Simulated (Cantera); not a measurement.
Input: 1 mol SiC, 0.12 mol CO₂, 10 mol N₂, held at 1 atm.

Cantera equilibrium calculation (NASA polynomials, part measured and part estimated; ideal gas, pure solids and liquids). Candidate condensed phases: C, Si, SiC, SiO₂, Si₂N₂O, Si₃N₄; 34 gas species. N₂ is the only nitrogen source here; it is nearly inert below about 1500 K, so the nitride shown seldom forms there in practice. Mutual solubility and eutectic melting of coexisting phases are not modelled. Rates play no part.

x: gas mole fraction; n: condensed amount in mol.

| T (°C) | x N₂ | x CO | x SiO | x C₂N₂ | n C(graphite) | n Si₂N₂O(s) | n Si₃N₄(s) | n SiC(s) |
|---|---|---|---|---|---|---|---|---|
| 677 | 1.00 | 1.99e-11 | <1e-12 | <1e-12 | 1.12 | 0.240 | 0.173 | 0 |
| 777 | 1.00 | [?] | <1e-12 | <1e-12 | 1.12 | 0.240 | 0.173 | 0 |
| 877 | 1.00 | 2.92e-8 | <1e-12 | 1.68e-12 | 1.12 | 0.240 | 0.173 | 0 |
| 977 | 1.00 | 4.59e-7 | 2.81e-12 | 2.30e-11 | 1.12 | 0.240 | 0.173 | 0 |
| 1077 | 1.000 | 4.77e-6 | 1.77e-10 | 2.14e-10 | 1.12 | 0.240 | 0.173 | 0 |
| 1177 | 1.000 | 3.57e-5 | 6.23e-9 | 1.46e-9 | 1.12 | 0.240 | 0.174 | 0 |
| 1277 | 1.000 | 0.000205 | 1.37e-7 | 7.77e-9 | 1.12 | 0.238 | 0.175 | 0 |
| 1377 | 0.999 | [?] | [?] | [?] | 1.11 | 0.231 | 0.179 | 0 |
| 1477 | 0.994 | 0.00595 | 2.85e-5 | 1.24e-7 | 0.423 | 0.181 | 0 | 0.638 |

Complete the blanks.


- 777, x CO: 1.08e-9
- 1377, x CO: 0.000949
- 1377, x SiO: 2.05e-6
- 1377, x C₂N₂: 3.38e-8
